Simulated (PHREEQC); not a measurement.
Consider water at 25 °C with 120 mmol/kgw Ni(NO3)2 and 5.9 mmol/kgw Na2SO4. It is in equilibrium with CO2 at log p = 0 (atm). Otherwise closed; pH follows from the charge balance.

The numbers come from PHREEQC with the ion-association model, wateq4f.dat.

Q: Give the saturation index SI = log(IAP/K) of Morenosite (NiSO4:7H2O), Nahcolite (NaHCO3), Ni(OH)2 (Ni(OH)2), before anything precipitates. Which could form?

A: Morenosite -2.38; Nahcolite -5.81; Ni(OH)2 -5.21. All of them are undersaturated. (pH 3.54.)

A positive SI says that a solid can form, not how fast.
